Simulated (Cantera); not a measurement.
Input: 1 mol Ti(NMe2)4, 35 mol NH3, 430 mol H2, 45 mol N2, at 1650 K and 100000 Pa.

These are equilibrium values from Cantera (NASA tables, ideal gas, pure condensed phases), not measurements of a reactor. The feed counts by its element totals alone. TiN: taken at fixed stoichiometry. Rates play no part.

| species | before | after |
|---|---|---|
| H2 | 0.884 | 0.882 |
| N2 | 0.114 | 0.115 |
| H | 8.54e-5 | 0.00270 |
| CH4 | 0.00104 | 1.03e-6 |
| NH3 | 1.15e-5 | 1.15e-8 |
| C2H2 (acetylene) | 4.03e-5 | 4.02e-5 |
| HCN | 0.000878 | 0.000879 |
| HNC | 2.31e-5 | 2.31e-5 |
| C(graphite), mol | 6.87 | 6.45 |
| TiN(s), mol | 1.00 | 0 |
| TiC(s), mol | 0 | 1.00 |
Gas species are given as mole fractions.

Problem. What was changed between the two runs?
(A) pressure from 100000 Pa to 100 Pa
(B) temperature from 1650 K to 1025 K
(C) temperature from 1650 K to 2075 K
(D) temperature from 1650 K to 1400 K

Solution. A, pressure from 100000 Pa to 100 Pa. TiC: taken at fixed stoichiometry
